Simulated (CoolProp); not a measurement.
The fluid at 379.43 K and 5.07 MPa flows at 0.44 m/s in a round tube of 25 mm bore and 1.5 µm roughness, fully developed (64/Re and Nu = 3.66 if laminar; Colebrook and Gnielinski if turbulent). The same conditions are run with several fluids, on thermodynamics alone (safety and materials aside).

Values from CoolProp's reference Helmholtz-energy equation of state of each fluid (R410A: Lemmon 2003; R22: Kamei 1995; CHF3 (R23): Penoncello 2003; propylene: Lemmon 2013; R134a: Tillner-Roth 1994). Blends and air are pseudo-pure fits.

```csv
fluid,Reynolds number,Darcy friction factor,pressure drop (Pa/m),heat-transfer coefficient (W/(m² K)),mass flow (kg/h)
R410A,93200,0.0186,12.2,244,132
R22,132000,0.0174,17.4,423,201
CHF3 (R23),73500,0.0195,10.2,161,105
propylene,80800,0.0191,9.82,523,103
R134a,141000,0.0171,48.6,1210,569
```

Transport values come from each fluid's own correlations; those of R22, propylene, R134a are estimates that may be off by 10 % or more.
